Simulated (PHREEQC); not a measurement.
Dissolve 0.0013 mol HF, 0.0014 mol H2SiF6 and 0.14 mol H3BO3 per kg of water at 45 °C. Closed to the air; pH follows from the charge balance.

Model: ion-association model, phreeqc.dat, run in PHREEQC.

**Question.** Give the saturation index SI = log(IAP/K) of Chalcedony (SiO2), Quartz (SiO2), SiO2(a) (SiO2), before anything precipitates. Which could form?

**Answer.** Chalcedony +0.48; Quartz +0.85; SiO2(a) -0.29. Supersaturated: Chalcedony, Quartz. (pH 2.56.)

Constants without temperature data keep their 25 °C values here. SiF6-2 is the database's only silicon fluoride. Real BF4- forms and hydrolyses slowly; the run takes it at equilibrium.
